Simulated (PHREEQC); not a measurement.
Metal-bearing waste water (model solution)

Make-up at 25 °C: 4.6 mmol/kgw Al2(SO4)3, 15 mmol/kgw CaCl2 and 0.16 mmol/kgw HCl. Closed to the air; pH follows from the charge balance.

All values are PHREEQC results (ion-association model, phreeqc.dat), not measurements.

Question: Give the saturation index SI = log(IAP/K) of Gibbsite (Al(OH)3), Al(OH)3(a) (Al(OH)3), Gypsum (CaSO4:2H2O), before anything precipitates. Which could form?

Answer: Gibbsite +0.00; Al(OH)3(a) -2.69; Gypsum -0.33. All of them are undersaturated. (pH 3.77.)

A positive SI says that a solid can form, not how fast.
